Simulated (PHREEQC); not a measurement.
PHREEQC input (Pitzer model, pitzer.dat):

```
SOLUTION 1
  temp 25
  units mol/kgw
  pH 7 charge
  K 3.5
  B 0.0308
  Na 0.9754
  Cl 0.96
END
```

Output (species under 1e-08 mol/kgw left out):

```
Initial solution 1.

-----------------------------Solution composition------------------------------

	Elements           Molality       Moles

	B                 3.080e-02   3.080e-02
	Cl                9.600e-01   9.600e-01
	K                 3.500e+00   3.500e+00
	Na                9.754e-01   9.754e-01

----------------------------Description of solution----------------------------

                                       pH  =  14.861      Charge balance
                                       pe  =   4.000
    Specific Conductance (µS/cm,  25°C)  = 411164
                        Density (g/cm³)  =   1.17014
                               Volume (L)  =   1.07252
                        Activity of water  =   0.817
                 Ionic strength (mol/kgw)  =   4.475e+00
                       Mass of water (kg)  =   1.000e+00
                 Total alkalinity (eq/kg)  =   3.515e+00
                       Temperature (°C)  =  25.00
                  Electrical balance (eq)  =  -1.770e-10
 Percent error, 100*(Cat-|An|)/(Cat+|An|)  =  -0.00
                               Iterations  =  21
                         Gamma iterations  =   6
                      Osmotic coefficient  =   1.25233
                         Density of water  =   0.99704
                                  Total H  = 1.146202e+02
                                  Total O  = 5.911402e+01

----------------------------Distribution of species----------------------------

                                                    MacInnes  MacInnes
                                MacInnes       Log       Log       Log    mole V
   Species          Molality    Activity  Molality  Activity     Gamma  cm³/mol

   OH-             3.485e+00   6.008e+00     0.542     0.779     0.237      2.74
   H2O             5.551e+01   8.171e-01     1.744    -0.088     0.000     18.07
B             3.080e-02
   B(OH)4-         3.080e-02   1.729e-02    -1.511    -1.762    -0.251     (0)
   B(OH)3          1.365e-07   5.051e-08    -6.865    -7.297    -0.432     39.23
Cl            9.600e-01
   Cl-             9.600e-01   5.608e-01    -0.018    -0.251    -0.233     19.85
K             3.500e+00
   K+              3.500e+00   2.819e+00     0.544     0.450    -0.094     11.46
Na            9.754e-01
   Na+             9.754e-01   5.591e-01    -0.011    -0.253    -0.242      0.89

------------------------------Saturation indices-------------------------------

  Phase               SI** log IAP   log K(298 K,   1 atm)

  Borax           -12.87     -0.41   12.46  Na2(B4O5(OH)4):8H2O
  Boric_acid,s     -7.27     -7.30   -0.03  B(OH)3
  H2O(g)           -1.59     -0.09    1.50  H2O
  Halite           -2.09     -0.50    1.58  NaCl
  K2B4O7:4H2O     -12.38      1.52   13.91  K2B4O7:4H2O
  KB5O8:4H2O      -25.58    -20.91    4.67  KB5O8:4H2O
  NaB5O8:5H2O     -27.59    -21.70    5.89  NaB5O8:5H2O
  NaBO2:4H2O       -2.52      7.05    9.57  NaBO2:4H2O
  Sylvite          -0.70      0.20    0.90  KCl

**For a gas, SI = log10(fugacity). Fugacity = pressure * phi / 1 atm.
  For ideal gases, phi = 1.
```

This is a speciation only: nothing precipitates in the calculation. Species that the database lacks are ignored. In brines, pH and single-ion activities rest on the MacInnes convention. Rows of some solids may be left out of the saturation table. The pe isn't typed and stays at its default of 4, so the indices of metals, sulfur and redox gases mean little.
